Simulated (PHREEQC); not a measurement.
0.048 g of hydrous ferric oxide (600 m²/g; 0.2 weak and 0.005 strong sites per Fe, Dzombak-Morel constants, diffuse double layer) in 1 kg of water with 0.001 mol/kgw of an inert sodium salt and 0.00013 mmol/kgw CdCl2 and 0.019 mmol/kgw CuSO4, at 25 °C; the pH is set by adding NaOH or the inert anion's acid. Oxygen is held at 0.21 atm. CO2 from the air is kept out. No solid was allowed to form.

Base run: PHREEQC, ion-association model, wateq4f.dat. Each further column changes one thing. The table gives S sorbed (%).

```json
[
 {"pH": "3", "base": "100.0", "no electrostatic term (-no_edl)": "0.0", "background salt from 0.001 to 0.0001 mol/kgw": "100.0", "oxide from 0.048 to 0.24 g/kgw": "100.0"},
 {"pH": "3.5", "base": "100.0", "no electrostatic term (-no_edl)": "0.0", "background salt from 0.001 to 0.0001 mol/kgw": "100.0", "oxide from 0.048 to 0.24 g/kgw": "100.0"},
 {"pH": "4.5", "base": "99.2", "no electrostatic term (-no_edl)": "0.0", "background salt from 0.001 to 0.0001 mol/kgw": "…", "oxide from 0.048 to 0.24 g/kgw": "100.0"},
 {"pH": "5", "base": "95.7", "no electrostatic term (-no_edl)": "0.0", "background salt from 0.001 to 0.0001 mol/kgw": "…", "oxide from 0.048 to 0.24 g/kgw": "99.9"},
 {"pH": "5.5", "base": "83.7", "no electrostatic term (-no_edl)": "0.0", "background salt from 0.001 to 0.0001 mol/kgw": "87.2", "oxide from 0.048 to 0.24 g/kgw": "…"},
 {"pH": "6.5", "base": "38.8", "no electrostatic term (-no_edl)": "0.0", "background salt from 0.001 to 0.0001 mol/kgw": "42.7", "oxide from 0.048 to 0.24 g/kgw": "…"},
 {"pH": "7", "base": "14.5", "no electrostatic term (-no_edl)": "0.0", "background salt from 0.001 to 0.0001 mol/kgw": "…", "oxide from 0.048 to 0.24 g/kgw": "…"},
 {"pH": "7.5", "base": "2.6", "no electrostatic term (-no_edl)": "0.0", "background salt from 0.001 to 0.0001 mol/kgw": "…", "oxide from 0.048 to 0.24 g/kgw": "4.5"},
 {"pH": "8.5", "base": "0.0", "no electrostatic term (-no_edl)": "0.0", "background salt from 0.001 to 0.0001 mol/kgw": "0.0", "oxide from 0.048 to 0.24 g/kgw": "0.1"},
 {"pH": "9", "base": "0.0", "no electrostatic term (-no_edl)": "0.0", "background salt from 0.001 to 0.0001 mol/kgw": "0.0", "oxide from 0.048 to 0.24 g/kgw": "0.0"}
]
```

Fill in the missing entries.


- 4.5, background salt from 0.001 to 0.0001 mol/kgw: 99.6
- 5, background salt from 0.001 to 0.0001 mol/kgw: 97.2
- 5.5, oxide from 0.048 to 0.24 g/kgw: 99.3
- 6.5, oxide from 0.048 to 0.24 g/kgw: 72.3
- 7, background salt from 0.001 to 0.0001 mol/kgw: 16.5
- 7, oxide from 0.048 to 0.24 g/kgw: 27.6
- 7.5, background salt from 0.001 to 0.0001 mol/kgw: 3.0

The database's constant for dissolved Cu(OH)2 is higher than later reviews accept. The oxide is taken as insoluble; below pH 4 it would dissolve. In at least one series the solution becomes supersaturated in solids that the run did not let form, among them Tenorite.
